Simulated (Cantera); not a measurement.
Standard-state values (1 bar) from the NASA 1993 polynomials, evaluated with Cantera. Values are per mole of reaction as written; species without (g) are pure solids or liquids, kept so even where they would boil at 1 bar.

2 Li + Cl2(g) ⇌ 2 LiCl, with ΔH° = -816.5 kJ and ΔS° = -162.6 J/K at 300 K.

**Question.** How far is the shortcut ΔG° ≈ ΔH°(300 K) − T·ΔS°(300 K) from the full temperature-dependent value at 350, 400, 450, 500, 550 K?

**Answer.** 
| T (K) | shortcut (kJ) | full (kJ) | difference (kJ) | difference in log10 K | condensed phases |
|---|---|---|---|---|---|
| 350 | -759.6 | -759.6 | 0.0 | -0.01 | Li(s), LiCl(s) |
| 400 | -751.4 | -751.6 | 0.2 | -0.02 | Li(s), LiCl(s) |
| 450 | -743.3 | -743.7 | 0.4 | -0.05 | Li(s), LiCl(s) |
| 500 | -735.2 | -735.2 | 0.1 | -0.01 | Li(l), LiCl(s) |
| 550 | -727.0 | -726.7 | -0.3 | 0.03 | Li(l), LiCl(s) |
The shortcut ignores heat capacities and the phase changes listed.
